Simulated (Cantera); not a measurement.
Thermal oxidation and active oxidation of silicon: Si + N₂O + N₂ + CO₂

Charge: 1 mol Si, 4.8 mol N₂O, 48 mol N₂, 0.16 mol CO₂.

Equilibrium computed with Cantera from the NASA thermochemical tables; the gas is ideal and each condensed phase is pure. Candidate condensed phases: C, Si, SiC, SiO₂, Si₂N₂O, Si₃N₄; 34 gas species. The tables hold silica as quartz up to 1696 K and as liquid above; real silica turns to tridymite and cristobalite and melts near 1996 K. Equilibrium is a limit: real reactors are often held back by kinetics, nucleation or transport.

Q: Map the stable condensed phases over T = 1248, 1298, 1348, 1398, 1448, 1498, 1548, 1598, 1648, 1698, 1748, 1798, 1848 K and P in Pa = 0.10, 0.75, 5.6, 42, 320, 2400, 18000, 130000, 1000000.

A: 
```
T in K \ P in Pa
            0.10    0.75     5.6      42     320    2400   18000  130000 1000000
   1848        A       A       B       B       B       B       B       B       B
   1798        A       A       B       B       B       B       B       B       B
   1748        A       B       B       B       B       B       B       B       B
   1698        A       B       B       B       B       B       B       B       B
   1648        B       B       B       B       B       B       B       B       B
   1598        B       B       B       B       B       B       B       B       B
   1548        B       B       B       B       B       B       B       B       B
   1498        B       B       B       B       B       B       B       B       B
   1448        B       B       B       B       B       B       B       B       B
   1398        B       B       B       B       B       B       B       B       B
   1348        B       B       B       B       B       B       B       B       B
   1298        B       B       B       B       B       B       B       B       B
   1248        B       B       B       B       B       B       B       B       B
```
A: gas only; B: SiO₂.
